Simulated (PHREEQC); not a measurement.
Predominance of Ag at 10 °C: total Ag 4e-08 mol/kgw, S(6) 0.00077, in an inert sodium salt; pH is set by adding NaOH or an inert acid, and the ionic strength runs from 0.013 to 0.13 mol/kgw over the map. No CO2 enters from the air. The second axis is pe, inside the stability field of water, with full redox equilibrium; S(-2) is shut off. The run lets Ag2O, Ag2SO4, AgMetal precipitate or redissolve, and no other solid.  Each point names the form that holds most of the Ag.

Model: ion-association model, wateq4f.dat, run in PHREEQC.

Task: Which form predominates at each of these points? (1) pH 3, pe 4 (Eh 0.22 V); (2) pH 5, pe -2 (Eh -0.11 V); (3) pH 3, pe 10 (Eh 0.56 V); (4) pH 4, pe 9 (Eh 0.51 V).

Result: (1) AgMetal (solid); (2) AgMetal (solid); (3) Ag+; (4) Ag+.

Phases and species missing from the database can't appear, and slow reactions may keep a real system off this map. Away from 25 °C the constants follow the database's enthalpies or fits; those with neither stay at their 25 °C values.
